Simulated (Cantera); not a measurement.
An adiabatic, constant-pressure homogeneous reactor starts with C₂H₄ : O₂ : N₂ = 1 : 2 : 7.52 (molar parts), equivalence ratio 1.5, at 1625 K and 0.340 bar. Integrator tolerance rtol = 1e-08.

Computed with Cantera and GRI-Mech 3.0 (53 species, 325 reactions). GRI-Mech 3.0 was tuned for natural gas; its chemistry of ethylene as a main component is partial and can be far from experiment.

Task: What does this change do: pressure from 0.340 bar to 26.0 bar?

Result: 
| quantity | before | after |
|---|---|---|
| time of steepest temperature rise | 58.0 µs | 1.50 µs |
| temperature at 5.00 s | 2809 K | 3144 K |
| equilibrium temperature | 2809 K | 3144 K |
| x(C₂H₄) at 5.00 s | <1e-12 (gas-phase equilibrium <1e-12) | <1e-12 (gas-phase equilibrium <1e-12) |
| x(O₂) at 5.00 s | 0.00518 (gas-phase equilibrium 0.00518) | 0.00114 (gas-phase equilibrium 0.00114) |
| x(H₂O₂) at 5.00 s | 4.93e-8 (gas-phase equilibrium 4.93e-8) | 4.18e-7 (gas-phase equilibrium 4.18e-7) |
| x(CH₂O) at 5.00 s | 8.98e-10 (gas-phase equilibrium 8.98e-10) | 6.55e-8 (gas-phase equilibrium 6.55e-8) |
| x(CH₂) at 5.00 s | <1e-12 (gas-phase equilibrium <1e-12) | 4.93e-11 (gas-phase equilibrium 5.21e-11) |
| x(CH₂CO) at 5.00 s | <1e-12 (gas-phase equilibrium <1e-12) | <1e-12 (gas-phase equilibrium <1e-12) |
| x(C₂H₂) at 5.00 s | <1e-12 (gas-phase equilibrium <1e-12) | <1e-12 (gas-phase equilibrium <1e-12) |
The pressure lies above the range GRI-Mech 3.0 was tuned for (to about 10 atm). Above 3000 K some thermodynamic fits are extrapolated.
